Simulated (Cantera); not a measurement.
A perfectly stirred reactor is fed with 9.21 % CH₄, 0.295 % C₂H₆, 14.9 % O₂, 73.3 % N₂, 2.30 % H₂O, equivalence ratio 1.3, at 1.00 atm; it is adiabatic with a 475 K inlet, and is followed from long to short residence time, starting on the burning branch (τ in s: 0.37, 0.17, 0.075, 0.034, 0.015, 0.0068, 0.003, 0.0014, 0.00061, 0.00027, 0.00012, 5.5e-05).

Detailed kinetics in Cantera: GRI-Mech 3.0 (53 species, 325 reactions).

**Question.** Predict: blow-out, bracketed by the residence times tried; x(CH₄) at τ = 0.370 s; x(C₂H₆) at τ = 0.370 s; x(O₂) at τ = 0.370 s; x(H₂O₂) at τ = 0.370 s; x(CH₂CO) at τ = 0.370 s; x(CH₄) at τ = 3.00 ms; x(C₂H₆) at τ = 3.00 ms; x(O₂) at τ = 3.00 ms; x(H₂O₂) at τ = 3.00 ms; x(CH₂CO) at τ = 3.00 ms.

**Answer.** 
| Item | Value |
|---|---|
| blow-out, bracketed by the residence times tried | burning at 1.40 ms, out at 0.610 ms |
| x(CH₄) at τ = 0.370 s | 0.000170 |
| x(C₂H₆) at τ = 0.370 s | 5.94e-8 |
| x(O₂) at τ = 0.370 s | 8.46e-5 |
| x(H₂O₂) at τ = 0.370 s | 1.49e-9 |
| x(CH₂CO) at τ = 0.370 s | 2.86e-7 |
| x(CH₄) at τ = 3.00 ms | 0.000678 |
| x(C₂H₆) at τ = 3.00 ms | 3.23e-6 |
| x(O₂) at τ = 3.00 ms | 0.00212 |
| x(H₂O₂) at τ = 3.00 ms | 4.39e-8 |
| x(CH₂CO) at τ = 3.00 ms | 4.19e-6 |
